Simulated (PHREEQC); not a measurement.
Dissolve 0.0056 mol/kgw KOH, 0.022 mol/kgw Na2B4O7 and 0.00035 mol/kgw NaCl at 20 °C. Closed to the air; pH follows from the charge balance.

All values are PHREEQC results (Pitzer model, pitzer.dat), not measurements.

Problem. Give the saturation index SI = log(IAP/K) of NaB5O8:5H2O (NaB5O8:5H2O), NaBO2:4H2O (NaBO2:4H2O), Borax (Na2(B4O5(OH)4):8H2O), KB5O8:4H2O (KB5O8:4H2O), Boric_acid,s (B(OH)3), before anything precipitates. Which could form?

Solution. NaB5O8:5H2O -5.56; NaBO2:4H2O -3.22; Borax -2.78; KB5O8:4H2O -5.22; Boric_acid,s -1.47. All of them are undersaturated. (pH 9.30.)
